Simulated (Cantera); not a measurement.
An isothermal, constant-pressure homogeneous reactor starts with C2H6 : O2 : N2 = 0.014 : 0.038 : 1 (molar parts), at 1450 K and 1.00 atm.

Model: GRI-Mech 3.0 (53 species, 325 reactions), integrated in Cantera. The temperature is held fixed by assumption; the heat of reaction is taken as removed at once.

x: mole fraction; the columns are a selection and need not sum to one.

| t (s) | x C2H6 | x O2 | x CH3 | x HCN | x NO | x C2H4 |
|---|---|---|---|---|---|---|
| 0.000600 | <1e-12 | 0.00210 | 5.28e-12 | 6.34e-7 | 4.97e-6 | <1e-12 |
| 0.00160 | <1e-12 | 0.000154 | <1e-12 | 3.08e-8 | 8.19e-6 | <1e-12 |
| 0.00424 | <1e-12 | 1.41e-5 | <1e-12 | 1.36e-8 | 8.46e-6 | <1e-12 |
| 0.0113 | <1e-12 | 1.60e-6 | <1e-12 | 1.04e-8 | 8.42e-6 | <1e-12 |
| 0.0300 | <1e-12 | 1.96e-7 | <1e-12 | 9.23e-9 | 8.24e-6 | <1e-12 |
| 0.0799 | <1e-12 | 2.40e-8 | <1e-12 | 8.59e-9 | 7.86e-6 | <1e-12 |
| 0.212 | <1e-12 | ? | <1e-12 | 8.29e-9 | ? | <1e-12 |
| 0.565 | <1e-12 | 3.53e-10 | <1e-12 | 8.40e-9 | 6.13e-6 | <1e-12 |
| 1.50 | <1e-12 | 6.59e-11 | <1e-12 | 9.07e-9 | 4.86e-6 | <1e-12 |
| 4.00 | <1e-12 | 2.50e-11 | <1e-12 | 1.10e-8 | 3.38e-6 | <1e-12 |
| 10.6 | <1e-12 | 1.47e-11 | <1e-12 | 1.64e-8 | 1.81e-6 | <1e-12 |
| 28.3 | <1e-12 | 1.00e-11 | <1e-12 | 2.94e-8 | 7.94e-7 | <1e-12 |
| 75.2 | <1e-12 | 9.12e-12 | <1e-12 | ? | 5.61e-7 | <1e-12 |
| 200 | <1e-12 | 9.10e-12 | <1e-12 | 6.66e-8 | 5.30e-7 | <1e-12 |

**Question.** Fill in the missing entries.

**Answer.** 
- 0.212, x O2: 2.80e-9
- 0.212, x NO: 7.18e-6
- 75.2, x HCN: 5.09e-8
